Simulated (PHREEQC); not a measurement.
Part of a PHREEQC output (ion-association model, wateq4f.dat) (species under 1e-09 mol/kgw left out):

```
Initial solution 1.

-----------------------------Solution composition------------------------------

	Elements           Molality       Moles

	Cl                1.362e-01   1.362e-01
	Cu(2)             6.700e-02   6.700e-02
	Na                2.800e-01   2.800e-01
	S(6)              1.400e-01   1.400e-01

----------------------------Description of solution----------------------------

                                       pH  =   3.225      Charge balance
                                       pe  =   4.000
                        Activity of water  =   0.990
                 Ionic strength (mol/kgw)  =   4.494e-01
                       Mass of water (kg)  =   1.000e+00
                 Total alkalinity (eq/kg)  =  -2.200e-03
                       Temperature (°C)  =  20.00
                  Electrical balance (eq)  =  -2.003e-13
 Percent error, 100*(Cat-|An|)/(Cat+|An|)  =  -0.00
                               Iterations  =   8
                                  Total H  = 1.110146e+02
                                  Total O  = 5.606622e+01

----------------------------Distribution of species----------------------------

                                               Log       Log       Log    mole V
   Species          Molality    Activity  Molality  Activity     Gamma  cm³/mol

   H+              7.743e-04   5.957e-04    -3.111    -3.225    -0.114      0.00
   H2O             5.551e+01   9.903e-01     1.744    -0.004     0.000     18.05
Cl            1.362e-01
   Cl-             1.336e-01   8.725e-02    -0.874    -1.059    -0.185     (0)
   CuCl+           2.505e-03   1.653e-03    -2.601    -2.782    -0.180     (0)
   CuCl2           6.611e-05   7.331e-05    -4.180    -4.135     0.045     (0)
   CuCl3-          3.142e-08   2.074e-08    -7.503    -7.683    -0.180     (0)
Cu(2)         6.700e-02
   Cu+2            3.473e-02   9.030e-03    -1.459    -2.044    -0.585     (0)
   CuSO4           2.970e-02   3.293e-02    -1.527    -1.482     0.045     (0)
   CuCl+           2.505e-03   1.653e-03    -2.601    -2.782    -0.180     (0)
   CuCl2           6.611e-05   7.331e-05    -4.180    -4.135     0.045     (0)
   CuOH+           2.275e-07   1.501e-07    -6.643    -6.824    -0.180     (0)
   CuCl3-          3.142e-08   2.074e-08    -7.503    -7.683    -0.180     (0)
   Cu2(OH)2+2      2.060e-08   5.952e-09    -7.686    -8.225    -0.539     (0)
Na            2.800e-01
   Na+             2.565e-01   1.830e-01    -0.591    -0.738    -0.147     (0)
   NaSO4-          2.348e-02   1.643e-02    -1.629    -1.784    -0.155     (0)
S(6)          1.400e-01
   SO4-2           8.540e-02   1.850e-02    -1.069    -1.733    -0.664     (0)
   CuSO4           2.970e-02   3.293e-02    -1.527    -1.482     0.045     (0)
   NaSO4-          2.348e-02   1.643e-02    -1.629    -1.784    -0.155     (0)
   HSO4-           1.426e-03   9.630e-04    -2.846    -3.016    -0.170     (0)

------------------------------Saturation indices-------------------------------

  Phase               SI** log IAP   log K(293 K,   1 atm)

  Antlerite        -3.27      5.02    8.29  Cu3(OH)4SO4
  Atacamite        -3.06      4.51    7.57  Cu2(OH)3Cl
  Brochantite      -5.93      9.41   15.34  Cu4(OH)6SO4
  Chalcanthite     -1.14     -3.80   -2.66  CuSO4:5H2O
  Cu(OH)2          -4.43      4.40    8.83  Cu(OH)2
  CuOCuSO4        -11.35      0.62   11.97  CuO:CuSO4
  CuSO4            -7.01     -3.78    3.24  CuSO4
  H2(g)           -14.45    -17.58   -3.13  H2
  H2O(g)           -1.65     -0.00    1.64  H2O
  Halite           -3.37     -1.80    1.57  NaCl
  Langite          -7.87      9.41   17.29  Cu4(OH)6SO4:H2O
  Melanothallite   -8.05     -4.16    3.88  CuCl2
  Mirabilite       -1.90     -3.25   -1.35  Na2SO4:10H2O
  O2(g)           -56.02    -58.87   -2.85  O2
  Tenorite         -3.41      4.40    7.81  CuO
  Thenardite       -3.04     -3.21   -0.17  Na2SO4

**For a gas, SI = log10(fugacity). Fugacity = pressure * phi / 1 atm.
  For ideal gases, phi = 1.
```

Q: What share of the Cl does its main species hold, and what mean charge does dissolved Cl carry?

A: Cl- holds 98 % of the Cl; over all its species the charge per Cl is -0.96.

This is a speciation only: nothing precipitates in the calculation. Rows of some solids may be left out of the saturation table. The pe isn't typed and stays at its default of 4, so the indices of metals, sulfur and redox gases mean little.
